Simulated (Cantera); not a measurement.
**SiCl4 + C2H2 + H2 (silicon carbide growth)**

A closed system holds: 1 mol SiCl4, 0.23 mol C2H2, 2.2 mol H2.

Method: chemical equilibrium by Gibbs-energy minimisation in Cantera with the NASA 1993 tables (ideal gas, pure condensed phases). Candidate condensed phases: C, C6H6, C7H8, C8H18, Si, SiC; 109 gas species. The tables' values for SiCl3 are old estimates. Rates play no part.

Stable condensed phases:

```
T in K \ P in Pa
            100    270    720   1900   5200  14000  37000 100000
   2448       A      A      A      A      A      B      B      B
   2398       A      A      A      A      B      B      B      B
   2348       A      A      A      B      B      B      B      B
   2298       A      A      B      B      B      B      B      B
   2248       A      B      B      B      B      B      B      B
   2198       A      B      B      B      B      B      B      B
   2148       B      B      B      B      B      B      B      B
   2098       B      B      B      B      B      B      B      B
   2048       B      B      B      B      B      B      B      B
```

A: C; B: C + SiC.
